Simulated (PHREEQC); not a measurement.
Part of a PHREEQC output (ion-association model, phreeqc.dat) (species under 1e-09 mol/kgw left out):

```
Initial solution 1.

-----------------------------Solution composition------------------------------

	Elements           Molality       Moles

	Cl                5.800e-04   5.800e-04
	Mg                2.900e-04   2.900e-04
	N(5)              2.300e-02   2.300e-02
	S(6)              1.760e-03   1.760e-03
	Zn                1.760e-03   1.760e-03

----------------------------Description of solution----------------------------

                                       pH  =   1.727      Charge balance
                                       pe  =   4.000
    Specific Conductance (µS/cm,  75°C)  = 19979
                        Density (g/cm³)  =   0.97583
                               Volume (L)  =   1.02657
                        Activity of water  =   0.999
                 Ionic strength (mol/kgw)  =   2.793e-02
                       Mass of water (kg)  =   1.000e+00
                 Total alkalinity (eq/kg)  =  -2.300e-02
                       Temperature (°C)  =  75.00
                  Electrical balance (eq)  =  -8.038e-13
 Percent error, 100*(Cat-|An|)/(Cat+|An|)  =  -0.00
                               Iterations  =   9
                                  Total H  = 1.110354e+02
                                  Total O  = 5.558226e+01

----------------------------Distribution of species----------------------------

                                               Log       Log       Log    mole V
   Species          Molality    Activity  Molality  Activity     Gamma  cm³/mol

   H+              2.165e-02   1.875e-02    -1.665    -1.727    -0.063      0.00
   H2O             5.551e+01   9.992e-01     1.744    -0.000     0.000     18.48
Cl            5.800e-04
   Cl-             5.712e-04   4.775e-04    -3.243    -3.321    -0.078     17.77
   ZnCl+           8.762e-06   7.339e-06    -5.057    -5.134    -0.077     14.59
   ZnCl2           4.330e-09   4.358e-09    -8.363    -8.361     0.003     45.04
Mg            2.900e-04
   Mg+2            2.726e-04   1.422e-04    -3.565    -3.847    -0.282    -23.28
   MgSO4           1.743e-05   1.755e-05    -4.759    -4.756     0.003      6.94
N(5)          2.300e-02
   NO3-            2.300e-02   1.910e-02    -1.638    -1.719    -0.081     32.19
S(6)          1.760e-03
   HSO4-           1.349e-03   1.132e-03    -2.870    -2.946    -0.076     41.54
   SO4-2           3.449e-04   1.747e-04    -3.462    -3.758    -0.296     16.15
   ZnSO4           4.889e-05   4.920e-05    -4.311    -4.308     0.003     17.05
   MgSO4           1.743e-05   1.755e-05    -4.759    -4.756     0.003      6.94
   Zn(SO4)2-2      1.013e-07   5.024e-08    -6.995    -7.299    -0.304     12.14
Zn            1.760e-03
   Zn+2            1.702e-03   8.642e-04    -2.769    -3.063    -0.294    -27.78
   ZnSO4           4.889e-05   4.920e-05    -4.311    -4.308     0.003     17.05
   ZnCl+           8.762e-06   7.339e-06    -5.057    -5.134    -0.077     14.59
   Zn(SO4)2-2      1.013e-07   5.024e-08    -6.995    -7.299    -0.304     12.14
   ZnCl2           4.330e-09   4.358e-09    -8.363    -8.361     0.003     45.04
   ZnOH+           1.549e-09   1.300e-09    -8.810    -8.886    -0.076     (0)

------------------------------Saturation indices-------------------------------

  Phase               SI** log IAP   log K(348 K,   1 atm)

  H2(g)           -11.66    -14.79   -3.13  H2
  H2O(g)           -0.42     -0.00    0.42  H2O
  O2(g)           -45.89    -48.98   -3.10  O2
  Zn(OH)2(e)      -11.11      0.39   11.50  Zn(OH)2

**For a gas, SI = log10(fugacity). Fugacity = pressure * phi / 1 atm.
  For ideal gases, phi = 1.
```

Q: What share of the Mg does its main species hold, and what mean charge does dissolved Mg carry?

A: Mg+2 holds 94 % of the Mg; over all its species the charge per Mg is 1.88.

This is a speciation only: nothing precipitates in the calculation. Species that the database lacks are ignored. At this temperature some constants are extrapolated from 25 °C, and those without enthalpy data are left unchanged. Rows of some solids may be left out of the saturation table. The pe isn't typed and stays at its default of 4, so the indices of metals, sulfur and redox gases mean little. Solids whose constants lack an enthalpy keep their 25 °C log K in the table.
